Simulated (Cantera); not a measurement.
A Cantera script and its output.

```python
import numpy as np
import cantera as ct

gas = ct.Solution("gri30.yaml")
gas.TPX = 625, 410000, {'CO': 1, 'H2': 0.047, 'CH4': 0.12, 'O2': 0.636, 'N2': 2.8}
flame = ct.FreeFlame(gas, width=0.015)
flame.set_refine_criteria(ratio=3, slope=0.08, curve=0.16)
flame.transport_model = "mixture-averaged"
flame.solve(loglevel=0, auto=True)
z, T = flame.grid, flame.T
thick = (T[-1] - T[0]) / np.gradient(T, z).max()
show = ['CO', 'H2', 'CH4', 'H2O2', 'C2H2', 'CH2CO']
print(f"laminar burning velocity  {flame.velocity[0] * 100:.3f} cm/s")
print(f"burnt temperature         {T[-1]:.1f} K")
print(f"thermal thickness         {thick * 1e3:.4f} mm")
print(f"grid points               {len(z)}")
z0 = z[flame.heat_release_rate.argmax()]
print(f"{'z/mm':>9s}{'T/K':>9s}{'u/(m/s)':>9s}" + "".join(f"{s:>11s}" for s in show))
rows = []
for k in (-3, -2, -1.5, -1, -0.5, -0.25, 0, 0.25, 0.5, 1, 2, 4, 8):
    zz = z0 + k * thick
    rows.append([k * thick, np.interp(zz, z, T), np.interp(zz, z, flame.velocity),
                 *(np.interp(zz, z, flame.X[gas.species_index(s)]) for s in show)])
    print(f"{rows[-1][0] * 1e3:9.3f}{rows[-1][1]:9.1f}{rows[-1][2]:9.3f}" + "".join(f"{x:11.3e}" for x in rows[-1][3:]))
```

Output:

```
laminar burning velocity  143.323 cm/s
burnt temperature         2464.4 K
thermal thickness         0.1078 mm
grid points               130
     z/mm      T/K  u/(m/s)         CO         H2        CH4       H2O2       C2H2      CH2CO
   -0.323    625.0    1.433  2.172e-01  1.021e-02  2.607e-02  2.983e-09  2.849e-13  5.490e-12
   -0.216    625.2    1.434  2.172e-01  1.022e-02  2.607e-02  5.906e-08  7.418e-12  1.880e-10
   -0.162    625.9    1.435  2.172e-01  1.023e-02  2.605e-02  3.752e-07  5.727e-11  1.750e-09
   -0.108    632.5    1.451  2.171e-01  1.025e-02  2.591e-02  3.307e-06  6.773e-10  2.687e-08
   -0.054    752.9    1.728  2.138e-01  1.032e-02  2.341e-02  4.424e-05  2.606e-08  1.772e-06
   -0.027   1072.7    2.456  2.039e-01  1.030e-02  1.605e-02  4.972e-05  1.766e-07  9.937e-06
    0.000   1505.3    3.415  1.825e-01  9.056e-03  4.196e-03  4.071e-06  6.008e-07  1.002e-05
    0.027   1749.4    3.909  1.506e-01  6.385e-03  2.162e-04  1.074e-06  6.099e-08  9.097e-07
    0.054   1876.6    4.138  1.257e-01  5.741e-03  4.774e-06  7.039e-07  6.631e-10  2.400e-08
    0.108   2021.0    4.394  1.036e-01  6.017e-03  4.012e-09  4.201e-07  1.867e-13  3.247e-11
    0.216   2157.2    4.645  9.185e-02  5.588e-03  7.737e-14  2.521e-07  5.133e-18  2.067e-15
    0.431   2273.1    4.857  8.266e-02  4.765e-03  2.150e-15  1.569e-07  1.144e-18  2.018e-16
    0.862   2359.0    5.009  7.455e-02  4.095e-03  1.219e-15  1.030e-07  1.486e-18  1.344e-16
```

Cantera simulation using GRI-Mech 3.0 (53 species, 325 reactions); the numbers are that mechanism's predictions, not measurements. Burning velocities carry a grid error of a few per cent, more on coarse grids.
